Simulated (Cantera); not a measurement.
A perfectly stirred reactor is fed with C2H4 : O2 : N2 = 1 : 2.31 : 8.68 (molar parts), equivalence ratio 1.3, at 0.918 atm; it is adiabatic with a 300 K inlet, and is followed from long to short residence time, starting on the burning branch (τ in s: 0.3, 0.14, 0.065, 0.03, 0.014, 0.0066, 0.0031, 0.0015, 0.00068, 0.00032, 0.00015, 7e-05).

Cantera simulation using GRI-Mech 3.0 (53 species, 325 reactions); the numbers are that mechanism's predictions, not measurements. GRI-Mech 3.0 was tuned for natural gas; its chemistry of ethylene as a main component is partial and can be far from experiment.

x: mole fraction; the columns are a selection and need not sum to one.

```json
[
 {"τ (s)": "0.30", "T (K)": "2307", "x C2H4": "5.81e-7", "x O2": "0.000229", "x CH2CO": "1.38e-7", "x N2O": "2.32e-8", "x H2O2": "9.67e-9"},
 {"τ (s)": "0.14", "T (K)": "2301", "x C2H4": "1.10e-6", "x O2": "0.000313", "x CH2CO": "2.50e-7", "x N2O": "2.61e-8", "x H2O2": "1.21e-8"},
 {"τ (s)": "0.065", "T (K)": "2292", "x C2H4": "2.01e-6", "x O2": "0.000464", "x CH2CO": "4.27e-7", "x N2O": "3.01e-8", "x H2O2": "1.61e-8"},
 {"τ (s)": "0.030", "T (K)": "2278", "x C2H4": "3.57e-6", "x O2": "0.000721", "x CH2CO": "7.05e-7", "x N2O": "3.47e-8", "x H2O2": "2.20e-8"},
 {"τ (s)": "0.014", "T (K)": "2259", "x C2H4": "___", "x O2": "___", "x CH2CO": "___", "x N2O": "___", "x H2O2": "___"},
 {"τ (s)": "0.0066", "T (K)": "2234", "x C2H4": "___", "x O2": "___", "x CH2CO": "___", "x N2O": "4.27e-8", "x H2O2": "___"},
 {"τ (s)": "0.0031", "T (K)": "2203", "x C2H4": "1.90e-5", "x O2": "0.00254", "x CH2CO": "3.42e-6", "x N2O": "4.51e-8", "x H2O2": "5.21e-8"},
 {"τ (s)": "0.0015", "T (K)": "2168", "x C2H4": "3.37e-5", "x O2": "0.00355", "x CH2CO": "6.25e-6", "x N2O": "4.64e-8", "x H2O2": "6.64e-8"},
 {"τ (s)": "0.00068", "T (K)": "2128", "x C2H4": "6.62e-5", "x O2": "0.00495", "x CH2CO": "1.27e-5", "x N2O": "4.77e-8", "x H2O2": "8.45e-8"},
 {"τ (s)": "0.00032", "T (K)": "2087", "x C2H4": "0.000134", "x O2": "0.00678", "x CH2CO": "2.64e-5", "x N2O": "4.93e-8", "x H2O2": "1.05e-7"},
 {"τ (s)": "0.00015", "T (K)": "2040", "x C2H4": "0.000293", "x O2": "0.00982", "x CH2CO": "5.91e-5", "x N2O": "5.09e-8", "x H2O2": "1.32e-7"},
 {"τ (s)": "7.0e-5", "T (K)": "1965", "x C2H4": "0.000764", "x O2": "0.0164", "x CH2CO": "0.000155", "x N2O": "4.95e-8", "x H2O2": "1.89e-7"}
]
```

Question: Fill in the missing entries.

Answer: 
- 0.014, x C2H4: 6.20e-6
- 0.014, x O2: 0.00113
- 0.014, x CH2CO: 1.15e-6
- 0.014, x N2O: 3.92e-8
- 0.014, x H2O2: 2.98e-8
- 0.0066, x C2H4: 1.07e-5
- 0.0066, x O2: 0.00172
- 0.0066, x CH2CO: 1.93e-6
- 0.0066, x H2O2: 3.97e-8
